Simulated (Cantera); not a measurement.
A perfectly stirred reactor is fed with CH2O : O2 : N2 = 0.0026 : 0.022 : 1 (molar parts), at 110000 Pa; it is held at 1275 K, and followed from long to short residence time.

Cantera simulation using GRI-Mech 3.0 (53 species, 325 reactions); the numbers are that mechanism's predictions, not measurements.

What does this change do: pressure from 110000 Pa to 260000 Pa?


| quantity | before | after |
|---|---|---|
| x(CH2O) at τ = 0.350 s | 1.93e-6 | 2.15e-6 |
| x(O2) at τ = 0.350 s | 0.0190 | 0.0190 |
| x(H) at τ = 0.350 s | 4.25e-7 | 9.01e-8 |
| x(HCO) at τ = 0.350 s | 1.74e-9 | 7.36e-10 |
| x(H2O2) at τ = 0.350 s | 9.68e-9 | 8.65e-9 |
| x(CH2O) at τ = 55.0 ms | 5.96e-6 | 7.73e-6 |
| x(O2) at τ = 55.0 ms | 0.0192 | 0.0192 |
| x(H) at τ = 55.0 ms | 2.11e-6 | 4.31e-7 |
| x(HCO) at τ = 55.0 ms | 1.09e-8 | 4.64e-9 |
| x(H2O2) at τ = 55.0 ms | 3.61e-8 | 5.32e-8 |
